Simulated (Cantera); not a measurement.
An adiabatic, constant-pressure homogeneous reactor starts with C₂H₄ : O₂ : N₂ = 1 : 6.82 : 25.6 (molar parts), at 1573 K and 1.00 bar. Integrator tolerance rtol = 1e-08.

Model: GRI-Mech 3.0 (53 species, 325 reactions), integrated in Cantera. GRI-Mech 3.0 was tuned for natural gas; its chemistry of ethylene as a main component is partial and can be far from experiment.

What does this change do: pressure from 1.00 bar to 8.10 bar?


| quantity | before | after |
|---|---|---|
| time of steepest temperature rise | 33.4 µs | 5.74 µs |
| temperature at 0.300 s | 2461 K | 2508 K |
| equilibrium temperature | 2461 K | 2508 K |
| x(C₂H₄) at 0.300 s | <1e-12 (gas-phase equilibrium <1e-12) | <1e-12 (gas-phase equilibrium <1e-12) |
| x(O₂) at 0.300 s | 0.105 (gas-phase equilibrium 0.105) | 0.105 (gas-phase equilibrium 0.105) |
| x(CH₄) at 0.300 s | <1e-12 (gas-phase equilibrium <1e-12) | <1e-12 (gas-phase equilibrium <1e-12) |
| x(C₂H₂) at 0.300 s | <1e-12 (gas-phase equilibrium <1e-12) | <1e-12 (gas-phase equilibrium <1e-12) |
| x(NO) at 0.300 s | 0.0149 (gas-phase equilibrium 0.0149) | 0.0162 (gas-phase equilibrium 0.0162) |
| x(CO₂) at 0.300 s | 0.0544 (gas-phase equilibrium 0.0544) | 0.0572 (gas-phase equilibrium 0.0572) |

What does this change do: initial temperature 1573 to 1325 K?


```tsv
quantity	before	after
time of steepest temperature rise	33.4 µs	0.110 ms
temperature at 0.300 s	2461 K	2294 K
equilibrium temperature	2461 K	2293 K
x(C₂H₄) at 0.300 s	<1e-12 (gas-phase equilibrium <1e-12)	<1e-12 (gas-phase equilibrium <1e-12)
x(O₂) at 0.300 s	0.105 (gas-phase equilibrium 0.105)	0.108 (gas-phase equilibrium 0.108)
x(CH₄) at 0.300 s	<1e-12 (gas-phase equilibrium <1e-12)	<1e-12 (gas-phase equilibrium <1e-12)
x(C₂H₂) at 0.300 s	<1e-12 (gas-phase equilibrium <1e-12)	<1e-12 (gas-phase equilibrium <1e-12)
x(NO) at 0.300 s	0.0149 (gas-phase equilibrium 0.0149)	0.0107 (gas-phase equilibrium 0.0109)
x(CO₂) at 0.300 s	0.0544 (gas-phase equilibrium 0.0544)	0.0577 (gas-phase equilibrium 0.0577)
```

What does this change do: initial temperature 1573 to 1375 K?


| quantity | before | after |
|---|---|---|
| time of steepest temperature rise | 33.4 µs | 81.0 µs |
| temperature at 0.300 s | 2461 K | 2329 K |
| equilibrium temperature | 2461 K | 2329 K |
| x(C₂H₄) at 0.300 s | <1e-12 (gas-phase equilibrium <1e-12) | <1e-12 (gas-phase equilibrium <1e-12) |
| x(O₂) at 0.300 s | 0.105 (gas-phase equilibrium 0.105) | 0.107 (gas-phase equilibrium 0.107) |
| x(CH₄) at 0.300 s | <1e-12 (gas-phase equilibrium <1e-12) | <1e-12 (gas-phase equilibrium <1e-12) |
| x(C₂H₂) at 0.300 s | <1e-12 (gas-phase equilibrium <1e-12) | <1e-12 (gas-phase equilibrium <1e-12) |
| x(NO) at 0.300 s | 0.0149 (gas-phase equilibrium 0.0149) | 0.0117 (gas-phase equilibrium 0.0117) |
| x(CO₂) at 0.300 s | 0.0544 (gas-phase equilibrium 0.0544) | 0.0572 (gas-phase equilibrium 0.0572) |
